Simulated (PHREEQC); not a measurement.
PHREEQC input (ion-association model, wateq4f.dat):

```
SOLUTION 1
  temp 25
  units mmol/kgw
  pH 2.85
  pe 9
  Na 2.6
  K 0.000963
  Ca 4.13
  Mg 2.72
  Cl 5.88
  S(6) 7.03
  N(5) 0.00455
  Fe(3) 0.519
END
```

Output (species under 1e-12 mol/kgw left out):

```
Initial solution 1.

-----------------------------Solution composition------------------------------

	Elements           Molality       Moles

	Ca                4.130e-03   4.130e-03
	Cl                5.880e-03   5.880e-03
	Fe(3)             5.190e-04   5.190e-04
	K                 9.630e-07   9.630e-07
	Mg                2.720e-03   2.720e-03
	N(5)              4.550e-06   4.550e-06
	Na                2.600e-03   2.600e-03
	S(6)              7.030e-03   7.030e-03

----------------------------Description of solution----------------------------

                                       pH  =   2.850
                                       pe  =   9.000
                        Activity of water  =   1.000
                 Ionic strength (mol/kgw)  =   2.552e-02
                       Mass of water (kg)  =   1.000e+00
                 Total alkalinity (eq/kg)  =  -2.939e-03
                       Temperature (°C)  =  25.00
                  Electrical balance (eq)  =  -1.855e-04
 Percent error, 100*(Cat-|An|)/(Cat+|An|)  =  -0.60
                               Iterations  =  10
                                  Total H  = 1.110146e+02
                                  Total O  = 5.553447e+01

----------------------------Distribution of species----------------------------

                                               Log       Log       Log    mole V
   Species          Molality    Activity  Molality  Activity     Gamma  cm³/mol

   H+              1.605e-03   1.413e-03    -2.795    -2.850    -0.055      0.00
   OH-             8.301e-12   7.084e-12   -11.081   -11.150    -0.069     (0)
   H2O             5.551e+01   9.996e-01     1.744    -0.000     0.000     18.07
Ca            4.130e-03
   Ca+2            3.219e-03   1.794e-03    -2.492    -2.746    -0.254     (0)
   CaSO4           9.021e-04   9.074e-04    -3.045    -3.042     0.003     (0)
   CaHSO4+         8.749e-06   7.509e-06    -5.058    -5.124    -0.066     (0)
Cl            5.880e-03
   Cl-             5.877e-03   5.020e-03    -2.231    -2.299    -0.068     (0)
   FeCl+2          3.012e-06   1.662e-06    -5.521    -5.779    -0.258     (0)
   FeCl2+          4.342e-08   3.727e-08    -7.362    -7.429    -0.066     (0)
   FeCl3           1.860e-11   1.871e-11   -10.730   -10.728     0.003     (0)
Fe(3)         5.190e-04
   FeSO4+          3.537e-04   3.048e-04    -3.451    -3.516    -0.065     (0)
   FeOH+2          9.078e-05   5.010e-05    -4.042    -4.300    -0.258     (0)
   Fe+3            3.452e-05   1.096e-05    -4.462    -4.960    -0.498     (0)
   Fe(SO4)2-       1.970e-05   1.691e-05    -4.706    -4.772    -0.066     (0)
   Fe(OH)2+        1.359e-05   1.174e-05    -4.867    -4.930    -0.063     (0)
   FeCl+2          3.012e-06   1.662e-06    -5.521    -5.779    -0.258     (0)
   FeHSO4+2        2.124e-06   1.153e-06    -5.673    -5.938    -0.265     (0)
   Fe2(OH)2+4      7.785e-07   6.755e-08    -6.109    -7.170    -1.062     (0)
   FeCl2+          4.342e-08   3.727e-08    -7.362    -7.429    -0.066     (0)
   Fe3(OH)4+5      7.553e-09   1.657e-10    -8.122    -9.781    -1.659     (0)
   Fe(OH)3         1.064e-09   1.070e-09    -8.973    -8.971     0.003     (0)
   FeCl3           1.860e-11   1.871e-11   -10.730   -10.728     0.003     (0)
K             9.630e-07
   K+              9.463e-07   8.083e-07    -6.024    -6.092    -0.068     (0)
   KSO4-           1.667e-08   1.440e-08    -7.778    -7.842    -0.063     (0)
Mg            2.720e-03
   Mg+2            2.039e-03   1.152e-03    -2.691    -2.938    -0.248     (0)
   MgSO4           6.809e-04   6.849e-04    -3.167    -3.164     0.003     (0)
   MgOH+           3.406e-12   2.961e-12   -11.468   -11.529    -0.061     (0)
N(5)          4.550e-06
   NO3-            4.550e-06   3.869e-06    -5.342    -5.412    -0.070     (0)
Na            2.600e-03
   Na+             2.568e-03   2.208e-03    -2.590    -2.656    -0.065     (0)
   NaSO4-          3.248e-05   2.806e-05    -4.488    -4.552    -0.063     (0)
S(6)          7.030e-03
   SO4-2           4.605e-03   2.535e-03    -2.337    -2.596    -0.259     (0)
   CaSO4           9.021e-04   9.074e-04    -3.045    -3.042     0.003     (0)
   MgSO4           6.809e-04   6.849e-04    -3.167    -3.164     0.003     (0)
   HSO4-           4.053e-04   3.482e-04    -3.392    -3.458    -0.066     (0)
   FeSO4+          3.537e-04   3.048e-04    -3.451    -3.516    -0.065     (0)
   NaSO4-          3.248e-05   2.806e-05    -4.488    -4.552    -0.063     (0)
   Fe(SO4)2-       1.970e-05   1.691e-05    -4.706    -4.772    -0.066     (0)
   CaHSO4+         8.749e-06   7.509e-06    -5.058    -5.124    -0.066     (0)
   FeHSO4+2        2.124e-06   1.153e-06    -5.673    -5.938    -0.265     (0)
   KSO4-           1.667e-08   1.440e-08    -7.778    -7.842    -0.063     (0)

------------------------------Saturation indices-------------------------------

  Phase               SI** log IAP   log K(298 K,   1 atm)

  Brucite         -14.08      2.76   16.84  Mg(OH)2
  Epsomite         -3.40     -5.54   -2.14  MgSO4:7H2O
  Fe(OH)2.7Cl.3     5.08      2.04   -3.04  Fe(OH)2.7Cl0.3
  Fe(OH)3(a)       -1.30      3.59    4.89  Fe(OH)3
  Goethite          4.59      3.59   -1.00  FeOOH
  Gypsum           -0.76     -5.34   -4.58  CaSO4:2H2O
  H2(g)           -23.70    -26.85   -3.15  H2
  H2O(g)           -1.51     -0.00    1.51  H2O
  Halite           -6.54     -4.96    1.58  NaCl
  Hematite         11.19      7.18   -4.01  Fe2O3
  Jarosite(ss)      1.52     -8.31   -9.83  (K0.77Na0.03H0.2)Fe3(SO4)2(OH)6
  Jarosite-K        0.14     -9.07   -9.21  KFe3(SO4)2(OH)6
  Jarosite-Na      -0.35     -5.63   -5.28  NaFe3(SO4)2(OH)6
  JarositeH        -0.43     -5.82   -5.39  (H3O)Fe3(SO4)2(OH)6
  Maghemite         0.79      7.18    6.39  Fe2O3
  Mirabilite       -6.80     -7.91   -1.11  Na2SO4:10H2O
  O2(g)           -35.79    -38.68   -2.89  O2
  Portlandite     -19.85      2.95   22.80  Ca(OH)2
  Thenardite       -7.73     -7.91   -0.18  Na2SO4

**For a gas, SI = log10(fugacity). Fugacity = pressure * phi / 1 atm.
  For ideal gases, phi = 1.
```

No solid was allowed to form. Examples of supersaturated solids here: Jarosite-K, Hematite (slow to form). Others may be too. Species that the database lacks are ignored. Rows of some solids may be left out of the saturation table.
